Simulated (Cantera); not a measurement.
Cantera run:

```python
import numpy as np
import cantera as ct

gas_names = """
    OH Hg H
""".split()
cond_names = """
    HgO(s)
""".split()


# ... load() reads the species with a 1 bar reference pressure and builds the phases ...
species = {s.name: s for s in load("nasa_gas.yaml", gas_names) + load("nasa_condensed.yaml", cond_names)}
# Each term lists the table entries of one substance; the one whose range holds T is used.
reactions = {
    'OH(g) + Hg(g) = HgO + H(g)':
        [(-1, ['OH']), (-1, ['Hg']), (1, ['HgO(s)']), (1, ['H'])],
}


def pick(names, T):
    return next(species[n] for n in names if species[n].thermo.min_temp <= T <= species[n].thermo.max_temp)


results = []
for label, terms in reactions.items():
    print(label)
    print("     T/K   dH/kJ  dS/(J/K)   dG/kJ   log10 K")
    for T in [300, 498, 548, 598, 648, 698, 748, 798]:
        used = [(nu, pick(names, T)) for nu, names in terms]
        dH = sum(nu * s.thermo.h(T) for nu, s in used) / 1e6
        dS = sum(nu * s.thermo.s(T) for nu, s in used) / 1e3
        dG = dH - T * dS / 1e3
        logK = -dG * 1e6 / (ct.gas_constant * T * np.log(10))
        results.append((label, T, dH, dS, dG, logK, [s.name for _, s in used]))
        print(f"{T:8g} {dH:8.1f} {dS:8.1f} {dG:8.1f} {logK:8.2f}")
```

It prints:

```
OH(g) + Hg(g) = HgO + H(g)
     T/K   dH/kJ  dS/(J/K)   dG/kJ   log10 K
     300     26.5   -173.6     78.6   -13.68
     498     30.2   -164.4    112.1   -11.75
     548     31.3   -162.2    120.2   -11.46
     598     32.5   -160.1    128.3   -11.20
     648     33.8   -158.1    136.2   -10.98
     698     35.1   -156.2    144.1   -10.78
     748     36.4   -154.3    151.9   -10.60
     798     37.8   -152.6    159.5   -10.44
```

Standard-state values (1 bar) from the NASA 1993 polynomials, evaluated with Cantera. Condensed species are held in their standard states even where they would react or evaporate.
